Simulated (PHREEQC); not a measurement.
FeCl3 is added in steps, without added water, to 1 kg of water holding 2 mmol/kgw ZnSO4, 1 mmol/kgw NiCl2 and 0.4 mmol/kgw NaCl, at 44 °C. Oxygen alone is held at its pressure in air (log pO2 = -0.68). No CO2 enters from the air. Solids allowed: Goethite, Zn(OH)2-e, Zn4(OH)6SO4, Zn5(OH)8Cl2, Ni(OH)2, Ni4(OH)6SO4, Jarosite-Na, Halite, Mirabilite, Goslarite, Morenosite. Others were left out.

Base run: PHREEQC, ion-association model, wateq4f.dat. Each further column changes one thing. The table gives HSO4- (mol/kgw).

| FeCl3 added (mol) | base | temperature from 44 to 35 °C | NaCl replaced by NaHCO3 at the same molality | diluted 2-fold with water | no solid may form |
|---|---|---|---|---|---|
| 0 | 3.67e-7 | 2.26e-7 | 6.75e-8 | 1.69e-7 | 3.67e-7 |
| 0.0003 | 0.000115 | 9.74e-5 | 6.59e-5 | 7.15e-5 | 5.59e-5 |
| 0.000525 | 0.000194 | 0.000164 | 0.000148 | 0.000118 | 8.14e-5 |
| 0.000825 | 0.000288 | 0.000246 | 0.000247 | 0.000173 | 0.000105 |
| 0.00105 | 0.000352 | 0.000302 | 0.000315 | 0.000209 | 0.000118 |
| 0.00135 | 0.000431 | 0.000371 | 0.000397 | 0.000252 | 0.000132 |
| 0.001575 | 0.000485 | 0.000420 | 0.000453 | 0.000281 | 0.000139 |
| 0.001875 | 0.000551 | 0.000479 | 0.000522 | 0.000316 | 0.000147 |
| 0.0021 | 0.000597 | 0.000521 | 0.000570 | 0.000340 | 0.000151 |
| 0.0024 | 0.000653 | 0.000572 | 0.000629 | 0.000369 | 0.000155 |

At this temperature some constants are extrapolated from 25 °C, and those without enthalpy data are left unchanged.  In at least one series the solution becomes supersaturated in solids that the run did not let form, among them Goethite, Jarosite-Na. Solids allowed in the column 'NaCl replaced by NaHCO3 at the same molality': Goethite, Zn(OH)2-e, Smithsonite, Zn4(OH)6SO4, Zn5(OH)8Cl2, Ni(OH)2, NiCO3, Ni4(OH)6SO4, Jarosite-Na, Halite, Mirabilite, Goslarite, Morenosite, Nahcolite, Natron.
